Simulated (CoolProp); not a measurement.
A single-stage vapour-compression cycle with 1-butene: evaporating at 266.15 K (dew point), condensing at 318.15 K (bubble point), superheat 10 K, subcooling 8 K, compressor efficiency 0.65, no pressure losses. Each further row changes one setting.

Computed with CoolProp (reference Helmholtz-energy equation of state, Lemmon 2005). It is a short technical equation, of lower accuracy than the large ones.

```
case                              cooling COP  pressure ratio  discharge temperature (K)  refrigerating effect (kJ/kg)  volumetric capacity (kJ/m³)
--------------------------------  -----------  --------------  -------------------------  ----------------------------  ---------------------------
as stated                                   ?            5.30                      350.5                           308                          770
evaporating temperature 271.15 K         3.30            4.38                          ?                             ?                            ?
condensing temperature 313.15 K             ?            4.64                      344.4                           320                          799
subcooling 13 K                             ?            5.30                      350.5                           320                          799
superheat 20 K                              ?            5.30                      361.0                           323                          776
compressor efficiency 0.55               2.43            5.30                      361.0                           308                          770
```

**Question.** What belongs in the gaps?

**Answer.** 
- as stated, cooling COP: 2.87
- evaporating temperature 271.15 K, discharge temperature (K): 347.4
- evaporating temperature 271.15 K, refrigerating effect (kJ/kg): 314
- evaporating temperature 271.15 K, volumetric capacity (kJ/m³): 940
- condensing temperature 313.15 K, cooling COP: 3.25
- subcooling 13 K, cooling COP: 2.98
- superheat 20 K, cooling COP: 2.89
